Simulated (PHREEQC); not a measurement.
## Nickel, zinc or cadmium bath: an equilibrium model

A solution holds 0.00031 mol ZnSO4, 0.0021 mol NaCl and 0.0026 mol MnSO4 per kg of water, at 25 °C. Closed to the air; pH follows from the charge balance.

Equilibrium calculation in PHREEQC: ion-association model, phreeqc.dat.

Q: Give the saturation index SI = log(IAP/K) of Zn(OH)2(e) (Zn(OH)2), Pyrochroite (Mn(OH)2), before anything precipitates. Which could form?

A: Zn(OH)2(e) -2.62; Pyrochroite -5.37. All of them are undersaturated. (pH 6.34.)
